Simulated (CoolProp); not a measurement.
Model: reference Helmholtz-energy equation of state, Akasaka 2012, in CoolProp.

Question: Give the vapour pressure (kPa), liquid density (kg/m³), vapour density (kg/m³), liquid cp (kJ/(kg K)) of saturated CF3OCH3 (HFE-143m) at 279.7, 329.6 K.

Answer: 
| T (K) | p (kPa) | liquid density (kg/m³) | vapour density (kg/m³) | liquid cp (kJ/(kg K)) |
|---|---|---|---|---|
| 279.7 | 322 | 1150 | 15.5 | 1.41 |
| 329.6 | 1310 | 973 | 65.7 | 1.65 |
